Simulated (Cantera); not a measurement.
Source: NASA polynomial tables (part measured, part estimated), evaluated in Cantera. Values are per mole of reaction as written; species without (g) are pure solids or liquids, kept so even where they would boil at 1 bar. TiO: taken at fixed stoichiometry.

Between 448 and 548 K, where is each reaction favourable under standard conditions?
- 2 TiCl4(g) + O2(g) = 2 TiO + 8 Cl(g)
- 6 TiCl2 + Ti4O7 = 3 TiCl4(g) + 7 TiO(g)
- Ti + TiCl4 + 2 O(g) = 2 TiOCl2(g)


- 2 TiCl4(g) + O2(g) = 2 TiO + 8 Cl(g): ΔG° is 1197 kJ at 448 K and 1147 kJ at 548 K; it stays positive (K < 1). ΔH° is 1421 kJ and ΔS° 499 J/K at 548 K.
- 6 TiCl2 + Ti4O7 = 3 TiCl4(g) + 7 TiO(g): ΔG° is 3707 kJ at 448 K and 3517 kJ at 548 K; it stays positive (K < 1). ΔH° is 4553 kJ and ΔS° 1890 J/K at 548 K.
- Ti + TiCl4 + 2 O(g) = 2 TiOCl2(g): ΔG° is -800 kJ at 448 K and -800 kJ at 548 K; it stays negative (K > 1). ΔH° is -801 kJ and ΔS° -2 J/K at 548 K.
